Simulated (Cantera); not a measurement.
Cantera run, input and output.

```python
import numpy as np
import cantera as ct

gas = ct.Solution("gri30.yaml")
gas.TPX = 1025, 500000, {'C2H6': 0.011, 'O2': 0.033, 'N2': 1}
inlet = ct.Reservoir(gas, clone=True)

reactor = ct.IdealGasConstPressureReactor(gas, energy="off", clone=False)
exhaust = ct.Reservoir(gas, clone=True)
tau = [2.5, 1.2, 0.59, 0.29, 0.14, 0.069, 0.034, 0.016, 0.008, 0.0039][0]
for a, b in ((inlet, reactor), (reactor, exhaust)):
    ct.MassFlowController(a, b, mdot=lambda t: reactor.mass / tau)
net = ct.ReactorNet([reactor])
show = ['C2H6', 'O2', 'HO2', 'NO', 'CH2']

rows = []
print(f"{'tau/s':>10s}{'T/K':>9s}" + "".join(f"{s:>11s}" for s in show))
for tau in [2.5, 1.2, 0.59, 0.29, 0.14, 0.069, 0.034, 0.016, 0.008, 0.0039]:
    net.initial_time = 0.0
    net.advance(30 * tau)
    before = gas.X
    net.advance(40 * tau)
    drift = np.max(np.abs(gas.X - before) / (gas.X + 1e-9))
    rows.append([gas.T, *gas[show].X, drift])
    print(f"{tau:10.3e}{gas.T:9.1f}" + "".join(f"{x:11.3e}" for x in gas[show].X))
```

Result:

```
     tau/s      T/K       C2H6         O2        HO2         NO        CH2
 2.500e+00   1025.0  1.494e-04  1.469e-03  3.524e-06  8.974e-11  4.546e-11
 1.200e+00   1025.0  2.011e-04  2.217e-03  5.757e-06  8.164e-11  8.004e-11
 5.900e-01   1025.0  2.702e-04  3.291e-03  9.105e-06  6.335e-11  1.301e-10
 2.900e-01   1025.0  3.720e-04  4.859e-03  1.412e-05  4.190e-11  1.964e-10
 1.400e-01   1025.0  5.385e-04  7.163e-03  2.163e-05  2.326e-11  2.745e-10
 6.900e-02   1025.0  8.163e-04  1.030e-02  3.182e-05  1.084e-11  3.410e-10
 3.400e-02   1025.0  1.349e-03  1.469e-02  4.501e-05  3.636e-12  3.490e-10
 1.600e-02   1025.0  2.978e-03  2.221e-02  5.773e-05  3.414e-13  1.641e-10
 8.000e-03   1025.0  1.053e-02  3.161e-02  5.377e-07  4.330e-20  3.279e-17
 3.900e-03   1025.0  1.054e-02  3.161e-02  2.628e-07  6.736e-21  1.455e-17
```

Detailed kinetics in Cantera: GRI-Mech 3.0 (53 species, 325 reactions). The temperature is held fixed by assumption; the heat of reaction is taken as removed at once.
